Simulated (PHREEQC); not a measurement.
PHREEQC input (ion-association model, phreeqc.dat):

```
SOLUTION 1
  temp 65
  units mol/kgw
  pH 7 charge
  Na 0.099
END
```

Output (species under 1e-12 mol/kgw left out):

```
Initial solution 1.

-----------------------------Solution composition------------------------------

	Elements           Molality       Moles

	Na                9.900e-02   9.900e-02

----------------------------Description of solution----------------------------

                                       pH  =  11.771      Charge balance
                                       pe  =   4.000
    Specific Conductance (µS/cm,  65°C)  = 41513
                        Density (g/cm³)  =   0.98475
                               Volume (L)  =   1.01951
                        Activity of water  =   0.997
                 Ionic strength (mol/kgw)  =   9.900e-02
                       Mass of water (kg)  =   1.000e+00
                 Total alkalinity (eq/kg)  =   9.900e-02
                       Temperature (°C)  =  65.00
                  Electrical balance (eq)  =  -1.709e-13
 Percent error, 100*(Cat-|An|)/(Cat+|An|)  =  -0.00
                               Iterations  =   7
                                  Total H  = 1.111114e+02
                                  Total O  = 5.560522e+01

----------------------------Distribution of species----------------------------

                                               Log       Log       Log    mole V
   Species          Molality    Activity  Molality  Activity     Gamma  cm³/mol

   OH-             9.900e-02   7.393e-02    -1.004    -1.131    -0.127     -3.58
   H+              2.080e-12   1.694e-12   -11.682   -11.771    -0.089      0.00
   H2O             5.551e+01   9.966e-01     1.744    -0.001     0.000     18.37
Na            9.900e-02
   Na+             9.900e-02   7.627e-02    -1.004    -1.118    -0.113      0.19
O(0)          9.536e-12
   O2              4.768e-12   4.878e-12   -11.322   -11.312     0.010     32.59

------------------------------Saturation indices-------------------------------

  Phase               SI** log IAP   log K(338 K,   1 atm)

  H2(g)           -31.71    -34.84   -3.14  H2
  H2O(g)           -0.61     -0.00    0.61  H2O
  O2(g)            -8.23    -11.31   -3.08  O2

**For a gas, SI = log10(fugacity). Fugacity = pressure * phi / 1 atm.
  For ideal gases, phi = 1.
```

No solid was allowed to form. Species that the database lacks are ignored. Away from 25 °C the constants follow the database's enthalpies or fits; those with neither stay at their 25 °C values. Rows of some solids may be left out of the saturation table. The pe isn't typed and stays at its default of 4, so the indices of metals, sulfur and redox gases mean little. Solids whose constants lack an enthalpy keep their 25 °C log K in the table.
